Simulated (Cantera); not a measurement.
Source: NASA polynomial tables (part measured, part estimated), evaluated in Cantera. Values are per mole of reaction as written; species without (g) are pure solids or liquids, kept so even where they would boil at 1 bar. The tables' values for BOCl are old estimates.

3 Cl₂(g) + B₂O₃(g) + 3 N₂O(g) → 2 BCl₃(g) + 6 NO(g), with ΔH° = 332.9 kJ and ΔS° = 231.9 J/K at 300 K.

Problem. How far is the shortcut ΔG° ≈ ΔH°(300 K) − T·ΔS°(300 K) from the full temperature-dependent value at 1773, 1873, 1973, 2073, 2173, 2273, 2373 K?

Solution. 
```json
[
 {"T (K)": "1773", "shortcut (kJ)": "-78.2", "full (kJ)": "-78.8", "difference (kJ)": "0.6", "difference in log10 K": "-0.02"},
 {"T (K)": "1873", "shortcut (kJ)": "-101.4", "full (kJ)": "-101.3", "difference (kJ)": "-0.1", "difference in log10 K": "0.00"},
 {"T (K)": "1973", "shortcut (kJ)": "-124.6", "full (kJ)": "-123.8", "difference (kJ)": "-0.8", "difference in log10 K": "0.02"},
 {"T (K)": "2073", "shortcut (kJ)": "-147.8", "full (kJ)": "-146.1", "difference (kJ)": "-1.7", "difference in log10 K": "0.04"},
 {"T (K)": "2173", "shortcut (kJ)": "-171.0", "full (kJ)": "-168.4", "difference (kJ)": "-2.6", "difference in log10 K": "0.06"},
 {"T (K)": "2273", "shortcut (kJ)": "-194.2", "full (kJ)": "-190.5", "difference (kJ)": "-3.7", "difference in log10 K": "0.08"},
 {"T (K)": "2373", "shortcut (kJ)": "-217.4", "full (kJ)": "-212.6", "difference (kJ)": "-4.8", "difference in log10 K": "0.11"}
]
```
The shortcut ignores the heat-capacity change of the reaction.
